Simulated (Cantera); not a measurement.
What does this Cantera script print?

```python
import numpy as np
import cantera as ct

gas_names = """

""".split()
cond_names = """
    TiO(a) TiO(b) TiO(L) TiCL3(s) Ti3O5(a) Ti3O5(b) Ti3O5(L) TiCL2(s)
""".split()


# ... load() reads the species with a 1 bar reference pressure and builds the phases ...
species = {s.name: s for s in load("nasa_gas.yaml", gas_names) + load("nasa_condensed.yaml", cond_names)}
# Each term lists the table entries of one substance; the one whose range holds T is used.
reactions = {
    '5 TiO + 4 TiCl3 = Ti3O5 + 6 TiCl2':
        [(-5, ['TiO(a)', 'TiO(b)', 'TiO(L)']), (-4, ['TiCL3(s)']), (1, ['Ti3O5(a)', 'Ti3O5(b)', 'Ti3O5(L)']), (6, ['TiCL2(s)'])],
}


def pick(names, T):
    return next(species[n] for n in names if species[n].thermo.min_temp <= T <= species[n].thermo.max_temp)


results = []
for label, terms in reactions.items():
    print(label)
    print("     T/K   dH/kJ  dS/(J/K)   dG/kJ   log10 K")
    for T in [448, 473, 498, 523, 548]:
        used = [(nu, pick(names, T)) for nu, names in terms]
        dH = sum(nu * s.thermo.h(T) for nu, s in used) / 1e6
        dS = sum(nu * s.thermo.s(T) for nu, s in used) / 1e3
        dG = dH - T * dS / 1e3
        logK = -dG * 1e6 / (ct.gas_constant * T * np.log(10))
        results.append((label, T, dH, dS, dG, logK, [s.name for _, s in used]))
        print(f"{T:8g} {dH:8.1f} {dS:8.1f} {dG:8.1f} {logK:8.2f}")
```

Output:

```
5 TiO + 4 TiCl3 = Ti3O5 + 6 TiCl2
     T/K   dH/kJ  dS/(J/K)   dG/kJ   log10 K
     448     48.1    -80.5     84.1    -9.81
     473     61.3    -51.0     85.4    -9.44
     498     61.3    -51.1     86.7    -9.10
     523     61.2    -51.2     88.0    -8.79
     548     61.1    -51.4     89.3    -8.51
```

Source: NASA polynomial tables (part measured, part estimated), evaluated in Cantera. TiO: taken at fixed stoichiometry. Condensed species are held in their standard states even where they would react or evaporate.
